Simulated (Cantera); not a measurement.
An adiabatic, constant-pressure homogeneous reactor starts with 2.04 % C2H4, 7.54 % O2, 90.4 % N2, at 1750 K and 9.87 atm.

Model: GRI-Mech 3.0 (53 species, 325 reactions), integrated in Cantera. GRI-Mech 3.0 was tuned for natural gas; its chemistry of ethylene as a main component is partial and can be far from experiment.

Task: Predict: time of steepest temperature rise; temperature at 0.500 s; equilibrium temperature; x(O2) at 0.500 s; x(NO2) at 0.500 s; x(NO) at 0.500 s.

Result: 
```
Item                                                                Result
---------------------------------  ---------------------------------------
time of steepest temperature rise                                  3.74 µs
temperature at 0.500 s                                              2420 K
equilibrium temperature                                             2420 K
x(O2) at 0.500 s                     0.0125 (gas-phase equilibrium 0.0125)
x(NO2) at 0.500 s                  3.88e-6 (gas-phase equilibrium 3.88e-6)
x(NO) at 0.500 s                   0.00521 (gas-phase equilibrium 0.00521)
```
